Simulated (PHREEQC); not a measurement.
PHREEQC input (Pitzer model, pitzer.dat):

```
SOLUTION 1
  temp 25
  units mol/kgw
  pH 7 charge
  C(4) 2.3
  Na 4.6
  B 0.55
  Si 0.00026
  K 0.87
END
```

Output:

```
Initial solution 1.

-----------------------------Solution composition------------------------------

	Elements           Molality       Moles

	B                 5.500e-01   5.500e-01
	C(4)              2.300e+00   2.300e+00
	K                 8.700e-01   8.700e-01
	Na                4.600e+00   4.600e+00
	Si                2.600e-04   2.600e-04

----------------------------Description of solution----------------------------

                                       pH  =  13.689      Charge balance
                                       pe  =   4.000
    Specific Conductance (µS/cm,  25°C)  = 123599
                        Density (g/cm³)  =   1.26436
                               Volume (L)  =   1.04924
                        Activity of water  =   0.880
                 Ionic strength (mol/kgw)  =   7.770e+00
                       Mass of water (kg)  =   1.000e+00
                 Total alkalinity (eq/kg)  =   5.470e+00
                       Total CO2 (mol/kg)  =   2.300e+00
                       Temperature (°C)  =  25.00
                  Electrical balance (eq)  =  -1.122e-10
 Percent error, 100*(Cat-|An|)/(Cat+|An|)  =  -0.00
                               Iterations  =  28
                         Gamma iterations  =   6
                      Osmotic coefficient  =   0.81798
                         Density of water  =   0.99704
                                  Total H  = 1.135328e+02
                                  Total O  = 6.492692e+01

----------------------------Distribution of species----------------------------

                                                    MacInnes  MacInnes
                                MacInnes       Log       Log       Log    mole V
   Species          Molality    Activity  Molality  Activity     Gamma  cm³/mol

   OH-             3.197e-01   4.355e-01    -0.495    -0.361     0.134      6.97
   H+              7.043e-14   2.046e-14   -13.152   -13.689    -0.537      0.00
   H2O             5.551e+01   8.805e-01     1.744    -0.055     0.000     18.07
B             5.500e-01
   B(OH)4-         5.500e-01   1.558e-01    -0.260    -0.807    -0.548     (0)
   B(OH)3          1.955e-05   6.278e-06    -4.709    -5.202    -0.493     39.23
   B4O5(OH)4-2     1.847e-07   3.992e-10    -6.733    -9.399    -2.665     (0)
   B3O3(OH)4-      5.921e-09   4.624e-10    -8.228    -9.335    -1.107     (0)
C(4)          2.300e+00
   CO3-2           2.300e+00   9.847e-02     0.362    -1.007    -1.368     11.03
   HCO3-           1.827e-04   4.401e-05    -3.738    -4.356    -0.618     40.20
   CO2             9.401e-13   2.246e-12   -12.027   -11.649     0.378     34.43
K             8.700e-01
   K+              8.700e-01   5.677e-01    -0.060    -0.246    -0.185     12.90
Na            4.600e+00
   Na+             4.600e+00   1.846e+00     0.663     0.266    -0.397      1.62
Si            2.600e-04
   H2SiO4-2        2.578e-04   2.006e-06    -3.589    -5.698    -2.109     (0)
   H3SiO4-         2.177e-06   6.035e-07    -5.662    -6.219    -0.557     30.57
   H4SiO4          4.725e-11   8.376e-11   -10.326   -10.077     0.249     52.08

------------------------------Saturation indices-------------------------------

  Phase               SI** log IAP   log K(298 K,   1 atm)

  Borax            -5.64      6.83   12.46  Na2(B4O5(OH)4):8H2O
  Boric_acid,s     -5.17     -5.20   -0.03  B(OH)3
  Chalcedony       -6.42     -9.97   -3.55  SiO2
  CO2(g)          -10.18    -11.65   -1.47  CO2
  H2O(g)           -1.56     -0.06    1.50  H2O
  K2B4O7:4H2O      -7.77      6.13   13.91  K2B4O7:4H2O
  Kalicinite       -5.00    -14.94   -9.94  KHCO3
  KB5O8:4H2O      -17.07    -12.40    4.67  KB5O8:4H2O
  NaB5O8:5H2O     -17.84    -11.95    5.89  NaB5O8:5H2O
  NaBO2:4H2O       -0.98      8.59    9.57  NaBO2:4H2O
  Nahcolite        -3.69    -14.43  -10.74  NaHCO3
  Natron           -0.20     -1.03   -0.82  Na2CO3:10H2O
  Quartz           -5.99     -9.97   -3.98  SiO2
  SiO2(a)          -7.30     -9.97   -2.66  SiO2
  Trona            -3.63    -15.01  -11.38  Na3H(CO3)2:2H2O

**For a gas, SI = log10(fugacity). Fugacity = pressure * phi / 1 atm.
  For ideal gases, phi = 1.
```

Precipitation was switched off in this run. In brines, pH and single-ion activities rest on the MacInnes convention. Rows of some solids may be left out of the saturation table. The pe isn't typed and stays at its default of 4, so the indices of metals, sulfur and redox gases mean little. The printed conductance leaves out ions that have no diffusion coefficient in the database.
